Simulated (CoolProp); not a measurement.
A simple Rankine cycle with 1-butene: condensing at 313.15 K, boiler at 1.23 MPa, turbine inlet 504.6 K, turbine efficiency 0.7, pump efficiency 0.6, no recuperator. Each further row changes one setting.

Values from CoolProp's reference Helmholtz-energy equation of state, Lemmon 2005. It is a short technical equation, of lower accuracy than the large ones.

```json
[
 {"case": "as stated", "thermal efficiency (%)": "6.4", "net work (kJ/kg)": "45.6", "heat in (kJ/kg)": "718", "turbine exit temperature (K)": "(withheld)", "volume ratio over the turbine": "(withheld)"},
 {"case": "turbine inlet 524.6 K", "thermal efficiency (%)": "6.3", "net work (kJ/kg)": "47.9", "heat in (kJ/kg)": "(withheld)", "turbine exit temperature (K)": "499.6", "volume ratio over the turbine": "2.64"},
 {"case": "condensing temperature 305.15 K", "thermal efficiency (%)": "(withheld)", "net work (kJ/kg)": "56.0", "heat in (kJ/kg)": "737", "turbine exit temperature (K)": "474.2", "volume ratio over the turbine": "3.29"},
 {"case": "boiler pressure 0.861 MPa", "thermal efficiency (%)": "4.2", "net work (kJ/kg)": "(withheld)", "heat in (kJ/kg)": "(withheld)", "turbine exit temperature (K)": "488.9", "volume ratio over the turbine": "1.86"},
 {"case": "turbine efficiency 0.6", "thermal efficiency (%)": "5.4", "net work (kJ/kg)": "(withheld)", "heat in (kJ/kg)": "718", "turbine exit temperature (K)": "482.5", "volume ratio over the turbine": "2.66"}
]
```

### Question
What belongs in the gaps?

### Answer

- as stated, turbine exit temperature (K): 479.5
- as stated, volume ratio over the turbine: 2.65
- turbine inlet 524.6 K, heat in (kJ/kg): 766
- condensing temperature 305.15 K, thermal efficiency (%): 7.6
- boiler pressure 0.861 MPa, net work (kJ/kg): 30.1
- boiler pressure 0.861 MPa, heat in (kJ/kg): 724
- turbine efficiency 0.6, net work (kJ/kg): 38.8
